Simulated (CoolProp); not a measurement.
The fluid at 238.19 K and 15.8 MPa is throttled through a valve to 1.24 MPa with no heat exchange. The same conditions are run with several fluids, on thermodynamics alone (safety and materials aside).

Values from CoolProp's reference Helmholtz-energy equation of state of each fluid (isopentane: Lemmon 2006; R143a: Lemmon and Jacobsen 2000; isohexane: Lemmon 2006; dimethyl ether: Wu 2011; cis-2-butene: Lemmon 2005).

| fluid | temperature change (K) | final density (kg/m³) |
|---|---|---|
| isopentane | (withheld) | 667 |
| R143a | (withheld) | (withheld) |
| isohexane | (withheld) | 696 |
| dimethyl ether | (withheld) | (withheld) |
| cis-2-butene | (withheld) | (withheld) |

### Question
What belongs in the gaps?

### Answer

- isopentane, temperature change (K): +7.4
- R143a, temperature change (K): +4.3
- R143a, final density (kg/m³): 1120
- isohexane, temperature change (K): +7.5
- dimethyl ether, temperature change (K): +5.2
- dimethyl ether, final density (kg/m³): 743
- cis-2-butene, temperature change (K): +6.7
- cis-2-butene, final density (kg/m³): 676
